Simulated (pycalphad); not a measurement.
Source of the numbers: pycalphad with the COST 507 light-alloy database (1999); pressure 1 atm. No gas phase is included, though pure Mg would boil below 1650 K. The database dates from 1999; later assessments differ in places, in temperatures and in the compounds included. Not assessed as a whole: an extrapolation from subsystems, which can miss ternary compounds. Diffusion is slow at the low end, where real alloys seldom reach equilibrium.

## Si-0.9787Al-29.13Cu-56.74Mg (wt.%): equilibrium cooling sequence

```
T (K)                         phases above                        phases below
------  ----------------------------------  ----------------------------------
1144.1                              liquid                      liquid + MG2SI
839.7                       liquid + MG2SI          LAVES_C15 + liquid + MG2SI
777.4           LAVES_C15 + liquid + MG2SI  CUMG2 + LAVES_C15 + liquid + MG2SI
746.9   CUMG2 + LAVES_C15 + liquid + MG2SI     CUMG2 + hcp + LAVES_C15 + MG2SI
```

Changes were sought between steps of 25 K, so a narrower field can be missed.

Database names, with the compositions (at.%) that they take in these runs: MG2SI: Mg 67 Si 33; LAVES_C15: Cu 45-49 Mg 33 Al 17-22 Si 0; CUMG2: Mg 67 Cu 33.
